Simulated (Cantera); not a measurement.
Cantera with NASA thermochemical tables; ideal gases at 1 bar, condensed phases pure. Values are per mole of reaction as written; species without (g) are pure solids or liquids, kept so even where they would boil at 1 bar. TiO: taken at fixed stoichiometry.

Ti4O7 = O3(g) + 4 TiO(g)

| T (K) | ΔH° (kJ) | ΔS° (J/K) | ΔG° (kJ) | log10 K |
|---|---|---|---|---|
| 1398 | 3674.8 | 858.3 | 2474.9 | -92.47 |
| 1423 | 3672.4 | 856.6 | 2453.4 | -90.06 |
| 1448 | 3670.0 | 855.0 | 2432.0 | -87.73 |
| 1473 | 3667.6 | 853.3 | 2410.7 | -85.48 |
| 1498 | 3665.2 | 851.7 | 2389.4 | -83.31 |
| 1523 | … | … | … | … |
| 1548 | … | … | … | … |
| 1573 | 3658.0 | 847.0 | 2325.7 | -77.23 |
| 1598 | 3655.6 | 845.5 | 2304.5 | -75.33 |

Some entries are withheld; supply them.


- 1523, ΔH° (kJ): 3662.8
- 1523, ΔS° (J/K): 850.1
- 1523, ΔG° (kJ): 2368.1
- 1523, log10 K: -81.22
- 1548, ΔH° (kJ): 3660.4
- 1548, ΔS° (J/K): 848.5
- 1548, ΔG° (kJ): 2346.9
- 1548, log10 K: -79.19
